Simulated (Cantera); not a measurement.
Standard-state values (1 bar) from the NASA 1993 polynomials, evaluated with Cantera. Values are per mole of reaction as written; species without (g) are pure solids or liquids, kept so even where they would boil at 1 bar. VN, VO: taken at fixed stoichiometry.

10 NO(g) + 4 VN → 7 N2(g) + 2 V2O5, with ΔH° = -3145.3 kJ and ΔS° = -654.1 J/K at 300 K.

### Question
How far is the shortcut ΔG° ≈ ΔH°(300 K) − T·ΔS°(300 K) from the full temperature-dependent value at 1425, 1525, 1625, 1725, 1825, 1925 K?

### Answer
```json
[
 {"T (K)": "1425", "shortcut (kJ)": "-2213.2", "full (kJ)": "-2319.9", "difference (kJ)": "106.7", "difference in log10 K": "-3.91", "condensed phases": "VN(s), V2O5(l)"},
 {"T (K)": "1525", "shortcut (kJ)": "-2147.8", "full (kJ)": "-2274.5", "difference (kJ)": "126.7", "difference in log10 K": "-4.34", "condensed phases": "VN(s), V2O5(l)"},
 {"T (K)": "1625", "shortcut (kJ)": "-2082.4", "full (kJ)": "-2229.3", "difference (kJ)": "146.9", "difference in log10 K": "-4.72", "condensed phases": "VN(s), V2O5(l)"},
 {"T (K)": "1725", "shortcut (kJ)": "-2017.0", "full (kJ)": "-2184.2", "difference (kJ)": "167.2", "difference in log10 K": "-5.06", "condensed phases": "VN(s), V2O5(l)"},
 {"T (K)": "1825", "shortcut (kJ)": "-1951.6", "full (kJ)": "-2139.3", "difference (kJ)": "187.7", "difference in log10 K": "-5.37", "condensed phases": "VN(s), V2O5(l)"},
 {"T (K)": "1925", "shortcut (kJ)": "-1886.2", "full (kJ)": "-2094.4", "difference (kJ)": "208.3", "difference in log10 K": "-5.65", "condensed phases": "VN(s), V2O5(l)"}
]
```
The shortcut ignores heat capacities and the phase changes listed.
